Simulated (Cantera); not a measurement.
A perfectly stirred reactor is fed with CH4 : O2 : N2 = 1 : 1.25 : 4.7 (molar parts), equivalence ratio 1.6, at 8.60 bar; it is adiabatic with a 623 K inlet, and is followed from long to short residence time, starting on the burning branch (τ in s: 0.066, 0.024, 0.0088, 0.0032, 0.0012, 0.00042, 0.00015, 5.5e-05, 2e-05).

Computed with Cantera and GRI-Mech 3.0 (53 species, 325 reactions).

Problem. What does this change do: inlet temperature 623 to 573 K?

Solution. 
```csv
quantity,before,after
"blow-out, bracketed by the residence times tried","burning at 0.150 ms, out at 55.0 µs","burning at 0.420 ms, out at 0.150 ms"
x(CH4) at τ = 66.0 ms,0.00102,0.00149
x(O2) at τ = 66.0 ms,5.77e-5,7.48e-5
x(H2O2) at τ = 66.0 ms,3.42e-9,3.99e-9
x(NO) at τ = 66.0 ms,2.85e-5,2.02e-5
x(CH2O) at τ = 66.0 ms,1.64e-6,1.96e-6
x(CH4) at τ = 1.20 ms,0.00706,0.00836
x(O2) at τ = 1.20 ms,0.00223,0.00278
x(H2O2) at τ = 1.20 ms,1.39e-7,1.67e-7
x(NO) at τ = 1.20 ms,1.42e-5,8.38e-6
x(CH2O) at τ = 1.20 ms,3.30e-5,3.76e-5
```
